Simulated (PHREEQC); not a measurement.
Part of a PHREEQC output (ion-association model, phreeqc.dat) (species under 1e-09 mol/kgw left out):

```
Initial solution 1.

-----------------------------Solution composition------------------------------

	Elements           Molality       Moles

	F                 6.861e-01   6.861e-01
	Na                8.100e-05   8.100e-05
	Si                1.100e-01   1.100e-01

----------------------------Description of solution----------------------------

                                       pH  =   0.766      Charge balance
                                       pe  =   4.000
    Specific Conductance (µS/cm,  25°C)  = 57644
                        Density (g/cm³)  =   1.00811
                               Volume (L)  =   1.00820
                        Activity of water  =   0.994
                 Ionic strength (mol/kgw)  =   3.301e-01
                       Mass of water (kg)  =   1.000e+00
                 Total alkalinity (eq/kg)  =  -6.860e-01
                       Temperature (°C)  =  25.00
                  Electrical balance (eq)  =  -5.770e-11
 Percent error, 100*(Cat-|An|)/(Cat+|An|)  =  -0.00
                               Iterations  =  12
                                  Total H  = 1.112585e+02
                                  Total O  = 5.550626e+01

----------------------------Distribution of species----------------------------

                                               Log       Log       Log    mole V
   Species          Molality    Activity  Molality  Activity     Gamma  cm³/mol

   H+              2.201e-01   1.714e-01    -0.657    -0.766    -0.109      0.00
   H2O             5.551e+01   9.939e-01     1.744    -0.003     0.000     18.07
F             6.861e-01
   SiF6-2          1.100e-01   2.743e-02    -0.959    -1.562    -0.603     44.62
   HF              2.595e-02   2.800e-02    -1.586    -1.553     0.033     12.50
   F-              1.636e-04   1.089e-04    -3.786    -3.963    -0.176     -0.80
   HF2-            1.600e-05   1.171e-05    -4.796    -4.932    -0.136     22.57
   NaF             3.421e-09   3.691e-09    -8.466    -8.433     0.033      7.26
Na            8.100e-05
   Na+             8.100e-05   5.888e-05    -4.092    -4.230    -0.138     -0.78
   NaF             3.421e-09   3.691e-09    -8.466    -8.433     0.033      7.26
Si            1.100e-01
   SiF6-2          1.100e-01   2.743e-02    -0.959    -1.562    -0.603     44.62
   H4SiO4          1.136e-05   1.226e-05    -4.945    -4.912     0.033     52.08

------------------------------Saturation indices-------------------------------

  Phase               SI** log IAP   log K(298 K,   1 atm)

  Chalcedony       -1.35     -4.91   -3.55  SiO2
  H2(g)            -9.58    -12.68   -3.10  H2
  H2O(g)           -1.51     -0.00    1.50  H2O
  O2(g)           -64.13    -67.02   -2.89  O2
  Quartz           -0.93     -4.91   -3.98  SiO2
  SiO2(a)          -2.19     -4.91   -2.71  SiO2

**For a gas, SI = log10(fugacity). Fugacity = pressure * phi / 1 atm.
  For ideal gases, phi = 1.
```

Task: What share of the F does its main species hold, and what mean charge does dissolved F carry?

Result: SiF6-2 holds 96 % of the F; over all its species the charge per F is -0.32.

No solid was allowed to form. SiF6-2 is the database's only silicon fluoride. Rows of some solids may be left out of the saturation table. The pe isn't typed and stays at its default of 4, so the indices of metals, sulfur and redox gases mean little. The printed conductance leaves out ions that have no diffusion coefficient in the database.
